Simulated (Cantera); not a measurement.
Cantera run:

```python
import numpy as np
import cantera as ct

gas_names = """
    C CF CF2 CF3 CF4 CH CHF3 CH2 CH2F2 CH3 CH3F CH4 C2 C2F2 C2F4 C2H C2HF C2H2,acetylene C2H2,vinylidene
    C2H3,vinyl C2H4 C2H5 C2H6 C3 C3H3,propargyl C3H4,allene C3H4,propyne C3H4,cyclo- C3H5,allyl
    C3H6,propylene C3H6,cyclo- C3H7,n-propyl C3H7,i-propyl C3H8 C4 C4H2 C4H4,1,3-cyclo- C4H6,butadiene
    C4H6,2-butyne C4H6,cyclo- C4H8,1-butene C4H8,cis2-buten C4H8,tr2-butene C4H8,isobutene C4H8,cyclo-
    C4H9,n-butyl C4H9,i-butyl C4H9,s-butyl C4H9,t-butyl C4H10,isobutane C4H10,n-butane C5 C5H6,1,3cyclo-
    C5H8,cyclo- C5H10,1-pentene C5H10,cyclo- C5H11,pentyl C5H11,t-pentyl C5H12,n-pentane C5H12,i-pentane
    CH3C(CH3)2CH3 C6H2 C6H5,phenyl C6H6 C6H10,cyclo- C6H12,1-hexene C6H12,cyclo- C6H13,n-hexyl
    C7H7,benzyl C7H8 C7H14,1-heptene C7H15,n-heptyl C7H16,n-heptane C8H8,styrene C8H10,ethylbenz
    C8H16,1-octene C8H17,n-octyl C8H18,isooctane C8H18,n-octane C9H19,n-nonyl C10H8,naphthale
    C10H21,n-decyl C12H9,o-bipheny C12H10,bipheny F F2 H HF H2 H2F2 H3F3 H4F4 H5F5 H6F6 H7F7
""".split()
cond_names = """
    C(gr) C6H6(L) C7H8(L) C8H18(L),n-octa
""".split()


def load(file, names, dense=False):
    # The tables refer to 1 bar. Condensed volumes are neglected.
    table = {s.name: s for s in ct.Species.list_from_file(file)}
    out = []
    for n in names:
        d = dict(table[n].input_data)
        d["thermo"] = dict(d["thermo"], **{"reference-pressure": 1e5})
        if dense:
            d["equation-of-state"] = {"model": "constant-volume", "density": "1e6 g/cm^3"}
        out.append(ct.Species.from_dict(d))
    return out


gas = ct.Solution(thermo="ideal-gas", species=load("nasa_gas.yaml", gas_names))
cond = {s.name: ct.Solution(thermo="fixed-stoichiometry", species=[s], name=s.name)
        for s in load("nasa_condensed.yaml", cond_names, dense=True)}
atoms = {
    'CH2F2': {'C': 1, 'H': 2, 'F': 2},
    'H2': {'H': 2},
}
top_T = {'C(gr)': 4500}  # K; cautious upper limits of use, not melting points


def equilibrate(T, P, feed):
    n = {}
    for name, mol in feed.items():
        for a, k in atoms[name].items():
            n[a] = n.get(a, 0.0) + k * mol
    gas.TPX = T, P, n
    mass = sum(n.values()) * gas.mean_molecular_weight
    gas.equilibrate("TP")
    valid = [c for c in cond.values() if c.min_temp <= T <= top_T.get(c.name, c.max_temp)]
    mix = ct.Mixture([(gas, mass / gas.mean_molecular_weight)] + [(c, 0.0) for c in valid])
    mix.T, mix.P = T, P
    mix.equilibrate("TP", solver="vcs", rtol=1e-11, max_steps=5000)
    return mix


results = []
feed = {'CH2F2': 1, 'H2': 3.2}  # mol
T = 2898  # K
P = 8.1  # Pa
mix = equilibrate(T, P, feed)
results.append((T, P, feed, dict(zip(mix.species_names, mix.species_moles))))
x = sorted(zip(gas.X, gas.species_names), reverse=True)
print(f"T = {T:g} K  P = {P:g} Pa  gas = {mix.phase_moles(0):.4g} mol")
print("   x: " + "  ".join(f"{s} {v:.3e}" for v, s in x if v > 0.001))
print("   condensed (mol): " + ("  ".join(f"{mix.phase(i).name} {mix.phase_moles(i):.4g}"
      for i in range(1, mix.n_phases) if mix.phase_moles(i) > 1e-12) or "none"))
```

It prints:

```
T = 2898 K  P = 8.1 Pa  gas = 10.11 mol
   x: H 7.320e-01  F 1.036e-01  HF 9.219e-02  C 4.882e-02  C3 1.208e-02  C2 5.643e-03  H2 3.329e-03  CF 2.051e-03
   condensed (mol): none
```

These are equilibrium values from Cantera (NASA tables, ideal gas, pure condensed phases), not measurements of a reactor.
